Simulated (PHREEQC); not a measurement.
PHREEQC input (ion-association model, wateq4f.dat):

```
SOLUTION 1
  temp 25
  units mmol/kgw
  pH 7 charge
  Na 0.2
  Cl 0.48
END
```

Output:

```
Initial solution 1.

-----------------------------Solution composition------------------------------

	Elements           Molality       Moles

	Cl                4.800e-04   4.800e-04
	Na                2.000e-04   2.000e-04

----------------------------Description of solution----------------------------

                                       pH  =   3.563      Charge balance
                                       pe  =   4.000
                        Activity of water  =   1.000
                 Ionic strength (mol/kgw)  =   4.800e-04
                       Mass of water (kg)  =   1.000e+00
                 Total alkalinity (eq/kg)  =  -2.800e-04
                       Temperature (°C)  =  25.00
                  Electrical balance (eq)  =   2.132e-13
 Percent error, 100*(Cat-|An|)/(Cat+|An|)  =   0.00
                               Iterations  =   7
                                  Total H  = 1.110127e+02
                                  Total O  = 5.550622e+01

----------------------------Distribution of species----------------------------

                                               Log       Log       Log    mole V
   Species          Molality    Activity  Molality  Activity     Gamma  cm³/mol

   H+              2.800e-04   2.733e-04    -3.553    -3.563    -0.010      0.00
   OH-             3.756e-11   3.663e-11   -10.425   -10.436    -0.011     (0)
   H2O             5.551e+01   1.000e+00     1.744    -0.000     0.000     18.07
Cl            4.800e-04
   Cl-             4.800e-04   4.681e-04    -3.319    -3.330    -0.011     (0)
H(0)          1.058e-18
   H2              5.288e-19   5.288e-19   -18.277   -18.277     0.000     (0)
Na            2.000e-04
   Na+             2.000e-04   1.951e-04    -3.699    -3.710    -0.011     (0)
O(0)          0.000e+00
   O2              0.000e+00   0.000e+00   -55.827   -55.827     0.000     (0)

------------------------------Saturation indices-------------------------------

  Phase               SI** log IAP   log K(298 K,   1 atm)

  H2(g)           -15.13    -18.28   -3.15  H2
  H2O(g)           -1.51     -0.00    1.51  H2O
  Halite           -8.62     -7.04    1.58  NaCl
  O2(g)           -52.93    -55.83   -2.89  O2

**For a gas, SI = log10(fugacity). Fugacity = pressure * phi / 1 atm.
  For ideal gases, phi = 1.
```

This is a speciation only: nothing precipitates in the calculation. Rows of some solids may be left out of the saturation table. The pe isn't typed and stays at its default of 4, so the indices of metals, sulfur and redox gases mean little.
